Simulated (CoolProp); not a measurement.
A single-stage vapour-compression cycle with the fluid: evaporating at 248.15 K (dew point), condensing at 268.15 K (bubble point), superheat 8 K, subcooling 8 K, compressor efficiency 0.65, no pressure losses. The same conditions are run with several fluids, on thermodynamics alone (safety and materials aside).

The numbers come from the reference Helmholtz-energy equation of state of each fluid (C3F8 (R218): Lemmon 2006; R143a: Lemmon and Jacobsen 2000; ethane: Bücker 2006; R236FA: Pan 2012; sulfur hexafluoride: Guder 2009; R1234yf: Lemmon 2022) in CoolProp.

| fluid | cooling COP | pressure ratio | discharge temperature (K) | refrigerating effect (kJ/kg) | volumetric capacity (kJ/m³) |
|---|---|---|---|---|---|
| C3F8 (R218) | 7.84 | 2.09 | ? | ? | 1500 |
| R143a | 7.74 | ? | ? | 201 | 2250 |
| ethane | 7.15 | 1.71 | 293.6 | 357 | 7510 |
| R236FA | 7.93 | 2.57 | 283.9 | 163 | 402 |
| sulfur hexafluoride | 7.58 | 1.86 | ? | 93.1 | 4240 |
| R1234yf | ? | 2.16 | 284.5 | ? | ? |

### Question
Some entries are withheld; supply them.

### Answer

- C3F8 (R218), discharge temperature (K): 275.5
- C3F8 (R218), refrigerating effect (kJ/kg): 94.5
- R143a, pressure ratio: 2.02
- R143a, discharge temperature (K): 289.4
- sulfur hexafluoride, discharge temperature (K): 281.6
- R1234yf, cooling COP: 7.87
- R1234yf, refrigerating effect (kJ/kg): 170
- R1234yf, volumetric capacity (kJ/m³): 1170
